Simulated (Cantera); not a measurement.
Mixture: C2H4 : O2 : N2 = 1 : 1.67 : 6.27 (molar parts), equivalence ratio 1.8, at 8.78 atm, adiabatic and at constant pressure. Ignition delay is the time to a rise of 400 K.

Computed with Cantera and GRI-Mech 3.0 (53 species, 325 reactions). GRI-Mech 3.0 was tuned for natural gas; its chemistry of ethylene as a main component is partial and can be far from experiment.

Q: What does this change do: pressure from 8.78 atm to 1.00 atm?

A: 
```
quantity                                                before      after
--------------------------------------------------  ----------  ---------
delay at 1000 K                                        81.7 ms    0.280 s
delay at 1200 K                                       0.924 ms   0.557 ms
delay at 1400 K                                        14.9 µs    45.9 µs
delay at 1600 K                                        2.87 µs    18.6 µs
apparent activation energy between 1500 and 1700 K  110 kJ/mol  74 kJ/mol
```
